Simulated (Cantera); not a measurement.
Feed: 1 mol Cu, 3.5 mol NH3, 14 mol CO, equilibrated at 748.15 K and 10.0 mbar.

Equilibrium computed with Cantera from the NASA thermochemical tables; the gas is ideal and each condensed phase is pure. Candidate condensed phases: C, C6H6, C7H8, C8H18, Cu, CuO, Cu(OH)2, Cu2O, H2O; 139 gas species. Kinetics and transport are ignored.

Base state: CO2 0.314, H2 0.278, CO 0.229, N2 0.115, H2O 0.0612, CH4 0.00256 (mole fractions); condensed: C(graphite) + Cu(s).

**Question.** What changes in the equilibrium state with this change: pressure from 10.0 mbar to 0.320 bar?

**Answer.** 
```tsv
species	before	after
CO2	0.314	0.422
H2O	0.0612	0.217
H2	0.278	0.151
CO	0.229	0.0471
CH4	0.00256	0.0240
N2	0.115	0.139
NH3	2.59e-6	3.63e-5
C(graphite), mol	5.68	7.77
Cu(s), mol	1.00	1.00
```

**Question.** What changes in the equilibrium state with this change: pressure from 10.0 mbar to 1.10 mbar?

**Answer.** 
```csv
species,before,after
CO,0.229,0.470
H2,0.278,0.275
CO2,0.314,0.145
H2O,0.0612,0.0137
N2,0.115,0.0965
CH4,0.00256,0.000276
"C(graphite), mol",5.68,2.86
"Cu(s), mol",1.00,1.00
```
